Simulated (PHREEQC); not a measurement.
A made-up water analysis in mg/L, 25 °C, pH 7.65, pe 12.6:

| constituent | mg/L |
|---|---|
| Na | 54.6 |
| K | 1.02 |
| Ca | 15.6 |
| Mg | 7.28 |
| Cl | 17.8 |
| S(6) as SO4 | 69.1 |
| Alkalinity as HCO3 | 118 |
| N(5) as NO3 | 0.268 |
| O(0) (dissolved oxygen) | 0.217 |
| Ba | 2.75 |
| Cu(2) | 0.0642 |
| Pb | 0.268 |

Valence states are taken as typed.

Computed with PHREEQC (ion-association model, wateq4f.dat).

Each row changes one thing in this solution. Precipitation was switched off in this run.

```tsv
case	ionic strength (mol/kgw)	HCO3- (mol/kgw)	SO4-2 (mol/kgw)	Ca+2 (mol/kgw)	Mg+2 (mol/kgw)	CO2 (mol/kgw)	SI of Cerrusite (PbCO3)	SI of Tenorite (CuO)
as made	0.00503	0.00190	0.000661	0.000356	0.000271	8.88e-5	-0.03	-0.12
N(5) from 0.268 to 0.134 mg/L	0.00503	0.00190	0.000661	0.000356	0.000271	8.88e-5	-0.03	-0.12
pH from 7.65 to 6.65 at the same alkalinity	0.00503	0.00192	0.000661	0.000357	0.000272	0.000895	-0.18	-1.00
temperature from 25 to 65 °C at the same typed pH	0.00488	0.00187	0.000631	0.000342	0.000244	7.67e-5	-0.45	+1.13
Pb from 0.268 to 0.134 mg/L	0.00503	0.00190	0.000661	0.000356	0.000271	8.88e-5	-0.33	-0.12
all concentrations times 3 at the same typed pH	0.0144	0.00563	0.00184	0.000975	0.000737	0.000252	+0.44	+0.15
```

Some of these states are supersaturated (in Barite, Malachite, Cerrusite, for instance). Away from 25 °C the constants follow the database's enthalpies or fits; those with neither stay at their 25 °C values. The database's constant for dissolved Cu(OH)2 is higher than later reviews accept.
